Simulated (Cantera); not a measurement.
**Stirred combustor or abatement burner**

A perfectly stirred reactor is fed with 2.46 % C2H6, 20.5 % O2, 77.0 % N2, at 0.320 bar; it is adiabatic with a 823 K inlet, and is followed from long to short residence time, starting on the burning branch (τ in s: 0.066, 0.027, 0.011, 0.0044, 0.0018, 0.00072, 0.00029, 0.00012, 4.7e-05, 1.9e-05).

Cantera simulation using GRI-Mech 3.0 (53 species, 325 reactions); the numbers are that mechanism's predictions, not measurements.

| τ (s) | T (K) | x C2H6 | x O2 | x H | x CH2 | x HCN | x HO2 | x CH2CO |
|---|---|---|---|---|---|---|---|---|
| 0.066 | 1755 | 1.86e-6 | 0.117 | 0.000168 | 3.12e-8 | 1.43e-9 | 2.12e-6 | 2.72e-6 |
| 0.027 | 1740 | 3.35e-6 | 0.117 | 0.000350 | 6.71e-8 | 1.74e-9 | 3.29e-6 | 4.21e-6 |
| 0.011 | 1718 | 6.20e-6 | 0.117 | 0.000687 | 1.42e-7 | 2.71e-9 | 5.04e-6 | 6.42e-6 |
| 0.0044 | 1685 | 1.22e-5 | 0.117 | 0.00125 | 2.97e-7 | 5.10e-9 | 7.69e-6 | 9.99e-6 |
| 0.0018 | 1643 | 2.57e-5 | 0.118 | 0.00198 | 6.15e-7 | 1.03e-8 | 1.18e-5 | 1.63e-5 |
| 0.00072 | 1586 | 6.65e-5 | 0.121 | 0.00252 | 1.40e-6 | 2.25e-8 | 2.09e-5 | 3.20e-5 |
| 0.00029 | 1489 | 0.000367 | 0.132 | 0.00155 | 4.83e-6 | 6.42e-8 | 7.67e-5 | 0.000130 |
| 0.00012 | 823 | 0.0246 | 0.205 | <1e-12 | <1e-12 | <1e-12 | <1e-12 | <1e-12 |
| 4.7e-5 | 823 | 0.0246 | 0.205 | <1e-12 | <1e-12 | <1e-12 | <1e-12 | <1e-12 |
| 1.9e-5 | 823 | 0.0246 | 0.205 | <1e-12 | <1e-12 | <1e-12 | <1e-12 | <1e-12 |
x: mole fraction; the columns are a selection and need not sum to one.
